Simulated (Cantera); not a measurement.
Mixture: C2H4 : O2 : N2 = 1 : 5.45 : 22.9 (molar parts), equivalence ratio 0.55, at 0.640 bar, adiabatic and at constant pressure. Ignition delay is the time to a rise of 400 K.

Model: GRI-Mech 3.0 (53 species, 325 reactions), integrated in Cantera. GRI-Mech 3.0 was tuned for natural gas; its chemistry of ethylene as a main component is partial and can be far from experiment.

Task: What does this change do: constant volume in place of constant pressure?

Result: 
```
quantity                                               before      after
--------------------------------------------------  ---------  ---------
delay at 1050 K                                       20.0 ms    19.9 ms
delay at 1100 K                                       3.89 ms    3.82 ms
delay at 1150 K                                      0.955 ms   0.919 ms
delay at 1200 K                                      0.432 ms   0.410 ms
delay at 1250 K                                      0.262 ms   0.247 ms
delay at 1300 K                                      0.180 ms   0.169 ms
delay at 1350 K                                      0.133 ms   0.124 ms
apparent activation energy between 1250 and 1350 K  95 kJ/mol  96 kJ/mol
```

Task: What does this change do: pressure from 0.640 bar to 0.930 bar?

Result: 
```csv
quantity,before,after
delay at 1050 K,20.0 ms,24.6 ms
delay at 1100 K,3.89 ms,4.89 ms
delay at 1150 K,0.955 ms,1.08 ms
delay at 1200 K,0.432 ms,0.378 ms
delay at 1250 K,0.262 ms,0.206 ms
delay at 1300 K,0.180 ms,0.135 ms
delay at 1350 K,0.133 ms,97.0 µs
apparent activation energy between 1250 and 1350 K,95 kJ/mol,110 kJ/mol
```
